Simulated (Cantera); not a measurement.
Predominance diagram of B at 1250 K against the partial pressures of O₂ and N₂ (log10, bar). Standard-state values (1 bar) from the NASA 1993 polynomials, evaluated with Cantera. Candidates: B(s), BN(s), B₂O₃(l). Only these pure phases compete in this equilibrium. 

Which phase is stable at these pairs, and which metal-bearing vapour leads over it? (-5.8, -3); (-17.4, -1); (-23.2, -15); (-21.3, -5); (-25.1, -7); (-27.1, -5); (-17.4, 1)


```csv
log p(O₂),log p(N₂),phase,chief vapour,log p (bar)
-5.8,-3,B₂O₃(l),B₂O₃,-7.4
-17.4,-1,B₂O₃(l),B₂O₃,-7.4
-23.2,-15,B₂O₃(l),B₂O₃,-7.4
-21.3,-5,B₂O₃(l),B₂O₃,-7.4
-25.1,-7,BN(s),B₂O₃,-9.4
-27.1,-5,BN(s),BO,-12.1
-17.4,1,B₂O₃(l),B₂O₃,-7.4
```
